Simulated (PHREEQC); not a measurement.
Part of a PHREEQC output (ion-association model, wateq4f.dat) (species under 1e-09 mol/kgw left out):

```
Initial solution 1.

-----------------------------Solution composition------------------------------

	Elements           Molality       Moles

	B                 3.800e-01   3.800e-01
	Cu(2)             4.100e-02   4.100e-02
	N(5)              8.200e-02   8.200e-02
	S(6)              7.000e-04   7.000e-04

----------------------------Description of solution----------------------------

                                       pH  =   2.950      Charge balance
                                       pe  =   4.000
                        Activity of water  =   0.991
                 Ionic strength (mol/kgw)  =   1.236e-01
                       Mass of water (kg)  =   1.000e+00
                 Total alkalinity (eq/kg)  =  -1.400e-03
                       Temperature (°C)  =  37.00
                  Electrical balance (eq)  =   1.392e-11
 Percent error, 100*(Cat-|An|)/(Cat+|An|)  =   0.00
                               Iterations  =  14
                                  Total H  = 1.121538e+02
                                  Total O  = 5.689502e+01

----------------------------Distribution of species----------------------------

                                               Log       Log       Log    mole V
   Species          Molality    Activity  Molality  Activity     Gamma  cm³/mol

   H+              1.380e-03   1.123e-03    -2.860    -2.950    -0.090      0.00
   H2O             5.551e+01   9.914e-01     1.744    -0.004     0.000     18.14
B             3.800e-01
   H3BO3           3.800e-01   3.910e-01    -0.420    -0.408     0.012     (0)
   H2BO3-          3.430e-07   2.474e-07    -6.465    -6.607    -0.142     (0)
Cu(2)         4.100e-02
   Cu+2            4.064e-02   1.504e-02    -1.391    -1.823    -0.432     (0)
   CuSO4           3.555e-04   3.658e-04    -3.449    -3.437     0.012     (0)
   CuOH+           1.771e-07   1.328e-07    -6.752    -6.877    -0.125     (0)
   Cu2(OH)2+2      7.074e-08   2.425e-08    -7.150    -7.615    -0.465     (0)
N(5)          8.200e-02
   NO3-            8.200e-02   5.997e-02    -1.086    -1.222    -0.136     (0)
S(6)          7.000e-04
   CuSO4           3.555e-04   3.658e-04    -3.449    -3.437     0.012     (0)
   SO4-2           3.237e-04   1.100e-04    -3.490    -3.958    -0.469     (0)
   HSO4-           2.084e-05   1.579e-05    -4.681    -4.802    -0.120     (0)

------------------------------Saturation indices-------------------------------

  Phase               SI** log IAP   log K(310 K,   1 atm)

  Antlerite        -5.93      2.36    8.29  Cu3(OH)4SO4
  Brochantite      -8.91      6.43   15.34  Cu4(OH)6SO4
  Chalcanthite     -3.20     -5.80   -2.60  CuSO4:5H2O
  Cu(OH)2          -4.14      4.07    8.21  Cu(OH)2
  Cu2(OH)3NO3      -4.78      3.97    8.75  Cu2(OH)3NO3
  CuOCuSO4        -12.23     -1.71   10.52  CuO:CuSO4
  CuSO4            -8.28     -5.78    2.50  CuSO4
  H2(g)           -13.90    -17.10   -3.20  H2
  H2O(g)           -1.22     -0.00    1.21  H2O
  Langite          -9.24      6.42   15.67  Cu4(OH)6SO4:H2O
  O2(g)           -51.50    -54.47   -2.97  O2
  Tenorite         -3.11      4.07    7.19  CuO

**For a gas, SI = log10(fugacity). Fugacity = pressure * phi / 1 atm.
  For ideal gases, phi = 1.
```

### Question
What share of the S does its main species hold, and what mean charge does dissolved S carry?

### Answer
CuSO4 holds 51 % of the S; over all its species the charge per S is -0.95.

This is a speciation only: nothing precipitates in the calculation. Complexes and solids missing from the database can't appear. Constants without temperature data keep their 25 °C values here. Rows of some solids may be left out of the saturation table. The pe isn't typed and stays at its default of 4, so the indices of metals, sulfur and redox gases mean little. Solids whose constants lack an enthalpy keep their 25 °C log K in the table.
